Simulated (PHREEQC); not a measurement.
0.15 g of hydrous ferric oxide (600 m²/g; 0.2 weak and 0.005 strong sites per Fe, Dzombak-Morel constants, diffuse double layer) in 1 kg of water with 0.1 mol/kgw of an inert sodium salt and 0.49 mmol/kgw NaF and 0.0035 mmol/kgw CdCl2, at 25 °C; the pH is set by adding NaOH or the inert anion's acid. O2 is buffered at 0.21 atm. No CO2 enters from the air. Nothing may precipitate in this run.

The series has 17 steps of pH, from 4 to 10.

Computed with PHREEQC (ion-association model, wateq4f.dat).

Q: Near which pH is half of the Cd sorbed, and on which side is more sorbed?

A: Near pH 6.4, with more sorbed at higher pH.

Complexes and solids missing from the database can't appear.
